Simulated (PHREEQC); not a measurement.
PHREEQC input (ion-association model, phreeqc.dat):

```
SOLUTION 1
  temp 50
  units mol/kgw
  pH 7 charge
  N(5) 0.00068
  Ba 0.00034
  Cl 0.42
  Sr 0.21
END
```

Output:

```
Initial solution 1.

-----------------------------Solution composition------------------------------

	Elements           Molality       Moles

	Ba                3.400e-04   3.400e-04
	Cl                4.200e-01   4.200e-01
	N(5)              6.800e-04   6.800e-04
	Sr                2.100e-01   2.100e-01

----------------------------Description of solution----------------------------

                                       pH  =   6.577      Charge balance
                                       pe  =   4.000
    Specific Conductance (µS/cm,  50°C)  = 53926
                        Density (g/cm³)  =   1.01650
                               Volume (L)  =   1.01660
                        Activity of water  =   0.989
                 Ionic strength (mol/kgw)  =   6.310e-01
                       Mass of water (kg)  =   1.000e+00
                 Total alkalinity (eq/kg)  =   9.386e-15
                       Temperature (°C)  =  50.00
                  Electrical balance (eq)  =   1.671e-13
 Percent error, 100*(Cat-|An|)/(Cat+|An|)  =   0.00
                               Iterations  =   3
                                  Total H  = 1.110124e+02
                                  Total O  = 5.550826e+01

----------------------------Distribution of species----------------------------

                                               Log       Log       Log    mole V
   Species          Molality    Activity  Molality  Activity     Gamma  cm³/mol

   H+              3.539e-07   2.650e-07    -6.451    -6.577    -0.126      0.00
   OH-             3.397e-07   2.044e-07    -6.469    -6.690    -0.221     -2.20
   H2O             5.551e+01   9.893e-01     1.744    -0.005     0.000     18.23
Ba            3.400e-04
   Ba+2            3.400e-04   6.343e-05    -3.469    -4.198    -0.729     -9.91
   BaOH+           1.223e-11   8.025e-12   -10.913   -11.096    -0.183     (0)
Cl            4.200e-01
   Cl-             4.200e-01   2.614e-01    -0.377    -0.583    -0.206     19.07
H(0)          6.831e-25
   H2              3.416e-25   3.950e-25   -24.467   -24.403     0.063     28.59
N(5)          6.800e-04
   NO3-            6.800e-04   3.941e-04    -3.167    -3.404    -0.237     31.94
O(0)          1.257e-36
   O2              6.285e-37   7.268e-37   -36.202   -36.139     0.063     31.92
Sr            2.100e-01
   Sr+2            2.100e-01   4.874e-02    -0.678    -1.312    -0.634    -16.85
   SrOH+           1.422e-08   9.333e-09    -7.847    -8.030    -0.183     (0)

------------------------------Saturation indices-------------------------------

  Phase               SI** log IAP   log K(323 K,   1 atm)

  H2(g)           -21.27    -24.40   -3.14  H2
  H2O(g)           -0.92     -0.00    0.92  H2O
  O2(g)           -33.11    -36.14   -3.03  O2

**For a gas, SI = log10(fugacity). Fugacity = pressure * phi / 1 atm.
  For ideal gases, phi = 1.
```

This is a speciation only: nothing precipitates in the calculation. Away from 25 °C the constants follow the database's enthalpies or fits; those with neither stay at their 25 °C values. Rows of some solids may be left out of the saturation table. The pe isn't typed and stays at its default of 4, so the indices of metals, sulfur and redox gases mean little. Solids whose constants lack an enthalpy keep their 25 °C log K in the table.
